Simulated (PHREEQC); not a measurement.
Part of a PHREEQC output (ion-association model, phreeqc.dat) (species under 1e-09 mol/kgw left out):

```
Initial solution 1.

-----------------------------Solution composition------------------------------

	Elements           Molality       Moles

	Li                3.200e-02   3.200e-02
	N(-3)             5.000e-02   5.000e-02
	S(6)              6.600e-02   6.600e-02

----------------------------Description of solution----------------------------

                                       pH  =   1.654      Charge balance
                                       pe  =   4.000
    Specific Conductance (µS/cm,   5°C)  = 9451
                        Density (g/cm³)  =   1.00526
                               Volume (L)  =   1.00224
                        Activity of water  =   0.997
                 Ionic strength (mol/kgw)  =   1.362e-01
                       Mass of water (kg)  =   1.000e+00
                 Total alkalinity (eq/kg)  =  -5.000e-02
                       Temperature (°C)  =   5.00
                  Electrical balance (eq)  =  -3.053e-16
 Percent error, 100*(Cat-|An|)/(Cat+|An|)  =  -0.00
                               Iterations  =   9
                                  Total H  = 1.112624e+02
                                  Total O  = 5.577022e+01

----------------------------Distribution of species----------------------------

                                               Log       Log       Log    mole V
   Species          Molality    Activity  Molality  Activity     Gamma  cm³/mol

   H+              2.716e-02   2.220e-02    -1.566    -1.654    -0.088      0.00
   H2O             5.551e+01   9.972e-01     1.744    -0.001     0.000     18.02
Li            3.200e-02
   Li+             3.036e-02   2.378e-02    -1.518    -1.624    -0.106     -0.46
   LiSO4-          1.638e-03   1.260e-03    -2.786    -2.900    -0.114     (0)
N(-3)         5.000e-02
   NH4+            4.360e-02   3.156e-02    -1.361    -1.501    -0.140     17.18
   NH4SO4-         6.403e-03   4.935e-03    -2.194    -2.307    -0.113     30.21
S(6)          6.600e-02
   SO4-2           3.512e-02   1.214e-02    -1.454    -1.916    -0.461     11.34
   HSO4-           2.284e-02   1.761e-02    -1.641    -1.754    -0.113     38.46
   NH4SO4-         6.403e-03   4.935e-03    -2.194    -2.307    -0.113     30.21
   LiSO4-          1.638e-03   1.260e-03    -2.786    -2.900    -0.114     (0)

------------------------------Saturation indices-------------------------------

  Phase               SI** log IAP   log K(278 K,   1 atm)

  H2(g)           -11.33    -14.36   -3.03  H2
  H2O(g)           -2.06     -0.00    2.06  H2O
  NH3(g)          -12.00     -9.75    2.25  NH3
  O2(g)           -67.86    -70.57   -2.71  O2

**For a gas, SI = log10(fugacity). Fugacity = pressure * phi / 1 atm.
  For ideal gases, phi = 1.
```

What share of the N does its main species hold, and what mean charge does dissolved N carry?

NH4+ holds 87 % of the N; over all its species the charge per N is 0.74.

No solid was allowed to form. Complexes and solids missing from the database can't appear. At this temperature some constants are extrapolated from 25 °C, and those without enthalpy data are left unchanged. Rows of some solids may be left out of the saturation table. The pe isn't typed and stays at its default of 4, so the indices of metals, sulfur and redox gases mean little. The printed conductance leaves out ions that have no diffusion coefficient in the database. Solids whose constants lack an enthalpy keep their 25 °C log K in the table.
